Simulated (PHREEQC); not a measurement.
Ca(OH)2 is added in steps, without added water, to 1 kg of water holding 0.0016 mol H2SO4, 0.0012 mol CaCl2 and 3.1e-05 mol MgCl2, at 28 °C. O2 is buffered at 0.21 atm. No CO2 enters from the air. Solids allowed: Gypsum, Brucite, Portlandite, Epsomite. Others were left out.

Base run: PHREEQC, ion-association model, wateq4f.dat. Each further column changes one thing. The table gives HSO4- (mol/kgw).

```tsv
Ca(OH)2 added (mol)	base	CaCl2 from 0.0012 to 0.0018 mol/kgw	CaCl2 replaced by CsCl at the same molality	MgCl2 replaced by RbCl at the same molality	no solid may form
0	0.000260	0.000245	0.000291	0.000260	0.000260
0.00023	0.000223	0.000211	0.000250	0.000224	0.000223
0.00046	0.000187	0.000177	0.000209	0.000187	0.000187
0.000575	0.000168	0.000159	0.000188	0.000169	0.000168
0.000805	0.000131	0.000124	0.000146	0.000132	0.000131
0.001035	9.38e-5	8.89e-5	0.000105	9.41e-5	9.38e-5
0.001265	5.59e-5	5.30e-5	6.23e-5	5.61e-5	5.59e-5
0.001495	1.76e-5	1.67e-5	1.96e-5	1.77e-5	1.76e-5
0.001725	5.68e-12	5.46e-12	6.18e-12	5.65e-12	5.68e-12
0.00184	2.93e-12	2.83e-12	3.19e-12	2.92e-12	2.93e-12
0.00207	1.51e-12	1.45e-12	1.63e-12	1.47e-12	1.48e-12
0.0023	1.00e-12	9.70e-13	1.09e-12	9.75e-13	9.78e-13
```

 In at least one series the solution becomes supersaturated in solids that the run did not let form, among them Brucite. Solids allowed in the column 'MgCl2 replaced by RbCl at the same molality': Gypsum, Portlandite.
